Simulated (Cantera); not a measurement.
Cantera run:

```python
import numpy as np
import cantera as ct

gas_names = """
    CL
""".split()
cond_names = """
    TiCL2(s) TiCL4(L)
""".split()


# ... load() reads the species with a 1 bar reference pressure and builds the phases ...
species = {s.name: s for s in load("nasa_gas.yaml", gas_names) + load("nasa_condensed.yaml", cond_names)}
# Each term lists the table entries of one substance; the one whose range holds T is used.
reactions = {
    'TiCl2 + 2 Cl(g) = TiCl4':
        [(-1, ['TiCL2(s)']), (-2, ['CL']), (1, ['TiCL4(L)'])],
}


def pick(names, T):
    return next(species[n] for n in names if species[n].thermo.min_temp <= T <= species[n].thermo.max_temp)


results = []
for label, terms in reactions.items():
    print(label)
    print("     T/K   dH/kJ  dS/(J/K)   dG/kJ   log10 K")
    for T in [375, 400, 425, 450, 475, 500]:
        used = [(nu, pick(names, T)) for nu, names in terms]
        dH = sum(nu * s.thermo.h(T) for nu, s in used) / 1e6
        dS = sum(nu * s.thermo.s(T) for nu, s in used) / 1e3
        dG = dH - T * dS / 1e3
        logK = -dG * 1e6 / (ct.gas_constant * T * np.log(10))
        results.append((label, T, dH, dS, dG, logK, [s.name for _, s in used]))
        print(f"{T:8g} {dH:8.1f} {dS:8.1f} {dG:8.1f} {logK:8.2f}")
```

Output:

```
TiCl2 + 2 Cl(g) = TiCl4
     T/K   dH/kJ  dS/(J/K)   dG/kJ   log10 K
     375   -529.0   -158.4   -469.6    65.41
     400   -528.3   -156.6   -465.7    60.81
     425   -527.6   -154.9   -461.8    56.75
     450   -526.9   -153.4   -457.9    53.15
     475   -526.3   -151.9   -454.1    49.93
     500   -525.6   -150.6   -450.3    47.04
```

Source: NASA polynomial tables (part measured, part estimated), evaluated in Cantera. Condensed species are held in their standard states even where they would react or evaporate.
